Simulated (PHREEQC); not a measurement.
**Phosphoric acid bath with metal-bearing waste water: speciation**

Solution A (0.0065 mol KH2PO4, 0.24 mol NaOH and 0.0024 mol H3AsO4 per kg of water) is mixed with solution B (0.07 mol/kgw FeCl3, 3.2e-05 mol/kgw CaCl2, 0.00021 mol/kgw NaF and 0.08 mol/kgw NaCl) at 25 °C; shares are by mass of water, 1 kg in all. Oxygen is held at 0.21 atm. No CO2 enters from the air. Names ending in (a), (am) or -a are amorphous solids. The run lets Fluorite, Portlandite, Fe(OH)3(a), Hydroxyapatite, Fluorapatite, Strengite, Scorodite, Ca3(AsO4)2:4w, Halite precipitate or redissolve, and no other solid.

The numbers come from PHREEQC with the ion-association model, wateq4f.dat.

### Question
Predict pH at share of solution B = 0.05, 0.15, 0.3, 0.65.

### Answer
```
share of solution B     pH
-------------------  -----
0.05                 13.14
0.15                 13.03
0.3                  12.81
0.65                  2.86
```

Hydroxyapatite, Strengite form slowly in practice; the run takes equilibrium as reached. Species that the database lacks are ignored. The database's scorodite may be far more soluble than the real mineral, and it has no iron arsenate complexes; the constant wasn't checked at its source. H3PO4, which wateq4f.dat lacks, is added to it with the constant of phreeqc.dat. Fluoro complexes past AlF4- and FeF3 are missing from the database. The database has no arsenate complexes of Ca.
